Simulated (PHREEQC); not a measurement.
Dissolve 0.27 mol CsOH, 0.011 mol NaAlO2 and 0.0018 mol K2CO3 per kg of water at 25 °C. Closed to the air; pH follows from the charge balance.

Computed with PHREEQC (ion-association model, wateq4f.dat).

Each row changes one thing in this solution. Precipitation was switched off in this run.

```json
[
 {"case": "as made", "pH": "13.27", "ionic strength (mol/kgw)": "0.286"},
 {"case": "K2CO3 from 0.0018 to 0.00036 mol/kgw", "pH": "13.27", "ionic strength (mol/kgw)": "0.282"},
 {"case": "diluted 100-fold with water", "pH": "11.40", "ionic strength (mol/kgw)": "0.00286"},
 {"case": "temperature from 25 to 60 °C", "pH": "12.29", "ionic strength (mol/kgw)": "0.286"},
 {"case": "NaAlO2 left out", "pH": "13.27", "ionic strength (mol/kgw)": "0.275"},
 {"case": "K2CO3 replaced by KI at the same molality", "pH": "13.27", "ionic strength (mol/kgw)": "0.283"},
 {"case": "0.023 mol/kgw NH4Br added", "pH": "13.23", "ionic strength (mol/kgw)": "0.286"},
 {"case": "NaAlO2 replaced by Na3PO4 at the same molality", "pH": "13.26", "ionic strength (mol/kgw)": "0.340"},
 {"case": "CsOH left out", "pH": "10.60", "ionic strength (mol/kgw)": "0.0157"}
]
```

Some of these states are supersaturated (in Boehmite (slow to form), Gibbsite (slow to form), for instance). Constants without temperature data keep their 25 °C values here.
